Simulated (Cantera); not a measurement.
Predominance diagram of Fe at 1625 K against the partial pressures of O2 and SO2 (log10, bar). Standard-state values (1 bar) from the NASA 1993 polynomials, evaluated with Cantera. Candidates: Fe(γ), FeO(s), FeS(l), Fe2O3(s), Fe3O4(s). Only these pure phases compete in this equilibrium. FeO, FeS: taken at fixed stoichiometry.

Which phase is stable at these pairs, and which metal-bearing vapour leads over it? (-6.4, 0); (-5.8, 0); (-6.4, -8.3); (0, -9.2); (-5.1, -3.3); (0, -2.5); (-3.2, -10)


| log p(O2) | log p(SO2) | phase | chief vapour | log p (bar) |
|---|---|---|---|---|
| -6.4 | 0 | Fe3O4(s) | Fe | -8.0 |
| -5.8 | 0 | Fe3O4(s) | Fe | -8.4 |
| -6.4 | -8.3 | Fe3O4(s) | Fe | -8.0 |
| 0 | -9.2 | Fe2O3(s) | FeO | -9.4 |
| -5.1 | -3.3 | Fe3O4(s) | FeO | -8.5 |
| 0 | -2.5 | Fe2O3(s) | FeO | -9.4 |
| -3.2 | -10 | Fe3O4(s) | FeO | -8.8 |
